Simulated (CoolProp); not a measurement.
The fluid at 298.15 K and 2.63 MPa (liquid) is heated at constant pressure to 329.4 K. The same conditions are run with several fluids, on thermodynamics alone (safety and materials aside).

Values from CoolProp's reference Helmholtz-energy equation of state of each fluid (R404A: Lemmon 2003; dodecamethylpentasiloxane (MD3M): Thol 2019; propyne: Polt 1992; acetone: Lemmon 2006; decamethylcyclopentasiloxane (D5): Thol 2019). The equations of Platzer and Polt are older, rougher fits. Blends and air are pseudo-pure fits.

```json
[
 {"fluid": "R404A", "heat (kJ/kg)": "145", "final phase": "[?]", "final density (kg/m³)": "[?]"},
 {"fluid": "dodecamethylpentasiloxane (MD3M)", "heat (kJ/kg)": "54.5", "final phase": "liquid", "final density (kg/m³)": "[?]"},
 {"fluid": "propyne", "heat (kJ/kg)": "[?]", "final phase": "liquid", "final density (kg/m³)": "[?]"},
 {"fluid": "acetone", "heat (kJ/kg)": "[?]", "final phase": "liquid", "final density (kg/m³)": "752"},
 {"fluid": "decamethylcyclopentasiloxane (D5)", "heat (kJ/kg)": "[?]", "final phase": "liquid", "final density (kg/m³)": "925"}
]
```

Task: Complete the blanks.

Result: 
- R404A, final phase: gas
- R404A, final density (kg/m³): 168
- dodecamethylpentasiloxane (MD3M), final density (kg/m³): 844
- propyne, heat (kJ/kg): 77.3
- propyne, final density (kg/m³): 562
- acetone, heat (kJ/kg): 68.0
- decamethylcyclopentasiloxane (D5), heat (kJ/kg): 53.9
